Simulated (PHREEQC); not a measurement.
0.05 mol of Pyrite (FeS2) reacts with 1 kg of water holding 59 mmol/kgw NaCl at 25 °C by the database's rate law, with log area 1.4 (m² per mol), exponents 0.67, 0.5 (O2) and -0.11 (H+). O2 is buffered at 0.21 atm. The system is closed to CO2. Solids allowed: Goethite, Halite. Others were left out.

The numbers come from PHREEQC with the ion-association model, phreeqc.dat.

### Question
Predict pH, dissolved Fe (mol/kgw), dissolved S (mol/kgw), Goethite (mol) at time (s) = 475, 1190, 11900, 47500, 119000.

### Answer
| time (s) | pH | dissolved Fe (mol/kgw) | dissolved S (mol/kgw) | Goethite (mol) |
|---|---|---|---|---|
| 475 | 5.98 | 2.99e-13 | 6.06e-7 | 3.03e-7 |
| 1190 | 5.62 | 6.55e-13 | 1.40e-6 | 7.00e-7 |
| 11900 | 4.72 | 5.54e-12 | 1.13e-5 | 5.63e-6 |
| 47500 | 4.18 | 2.41e-11 | 3.93e-5 | 1.96e-5 |
| 119000 | 3.82 | 7.63e-11 | 8.99e-5 | 4.49e-5 |

Complexes and solids missing from the database can't appear.
